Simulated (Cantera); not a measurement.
Cantera with NASA thermochemical tables; ideal gases at 1 bar, condensed phases pure. Values are per mole of reaction as written; species without (g) are pure solids or liquids, kept so even where they would boil at 1 bar.

2 Cs(g) + H2O2(g) ⇌ 2 CsOH, with ΔH° = -850.0 kJ and ΔS° = -387.9 J/K at 300 K.

**Question.** How far is the shortcut ΔG° ≈ ΔH°(300 K) − T·ΔS°(300 K) from the full temperature-dependent value at 775, 825, 875, 925, 975, 1025, 1075, 1125 K?

**Answer.** 
```tsv
T (K)	shortcut (kJ)	full (kJ)	difference (kJ)	difference in log10 K	condensed phases
775	-549.4	-577.9	28.5	-1.92	CsOH(l)
825	-530.0	-564.0	34.0	-2.15	CsOH(l)
875	-510.6	-550.3	39.7	-2.37	CsOH(l)
925	-491.2	-536.8	45.6	-2.57	CsOH(l)
975	-471.8	-523.4	51.6	-2.76	CsOH(l)
1025	-452.4	-510.2	57.8	-2.94	CsOH(l)
1075	-433.0	-497.1	64.1	-3.11	CsOH(l)
1125	-413.6	-484.2	70.5	-3.28	CsOH(l)
```
The shortcut ignores heat capacities and the phase changes listed.
